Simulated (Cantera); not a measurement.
Input: 1 mol CHF3, 0.074 mol F2, at 425 °C and 12.0 Torr.

Cantera equilibrium calculation (NASA polynomials, part measured and part estimated; ideal gas, pure solids and liquids). Candidate condensed phases: C, C6H6, C7H8, C8H18; 95 gas species. Condensed phases not in the tables: fluorocarbon polymer. Gases not in the tables: C2F6 and larger saturated fluorocarbons. Kinetics and transport are ignored.

Base state: HF 0.651, CF4 0.349 (mole fractions); condensed: C(graphite).

Task: What changes in the equilibrium state with this change: CHF3 replaced by CF4?

Result: 
```csv
species,before,after
CF4,0.349,0.930
F2,<1e-9,0.0674
F,<1e-9,0.00285
HF,0.651,0
"C(graphite), mol",0.463,0
```
